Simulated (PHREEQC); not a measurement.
LiOH is added in steps, without added water, to 1 kg of water holding 0.0045 mol HF, 0.0041 mol (CH3)4NF and 2.7e-06 mol H4SiO4, at 25 °C. Oxygen is held at 0.21 atm. CO2 from the air is kept out. Precipitation was switched off in this run.

Base run: PHREEQC, ion-association model, wateq4f.dat. Each further column changes one thing. The table gives HF (mol/kgw).

| LiOH added (mol) | base | H4SiO4 left out | (CH3)4NF left out | 0.0025 mol/kgw HBr added | solids may form |
|---|---|---|---|---|---|
| 0 | 0.00373 | 0.00374 | 0.00295 | 0.00536 | 0.00373 |
| 0.002125 | 0.00204 | 0.00205 | 0.00181 | 0.00399 | 0.00204 |
| 0.003187 | 0.00114 | 0.00115 | 0.00105 | 0.00320 | 0.00114 |
| 0.005313 | 1.59e-10 | 1.59e-10 | 8.33e-11 | 0.00146 | 1.59e-10 |
| 0.006375 | 6.88e-11 | 6.87e-11 | 3.60e-11 | 0.000544 | 6.88e-11 |
| 0.0085 | 3.22e-11 | 3.22e-11 | 1.69e-11 | 8.59e-11 | 3.22e-11 |
| 0.01063 | 2.10e-11 | 2.10e-11 | 1.10e-11 | 3.55e-11 | 2.10e-11 |
| 0.01169 | 1.79e-11 | 1.79e-11 | 9.37e-12 | 2.74e-11 | 1.79e-11 |
| 0.01381 | 1.38e-11 | 1.38e-11 | 7.23e-12 | 1.89e-11 | 1.38e-11 |
| 0.01487 | 1.24e-11 | 1.24e-11 | 6.49e-12 | 1.63e-11 | 1.24e-11 |
| 0.017 | 1.03e-11 | 1.03e-11 | 5.38e-12 | 1.28e-11 | 1.03e-11 |

(CH3)4N+ isn't in the database: it is added as a free cation with an ion size of 4 Å. SiF6-2 is the database's only silicon fluoride. Solids allowed in the column 'solids may form': SiO2(a).
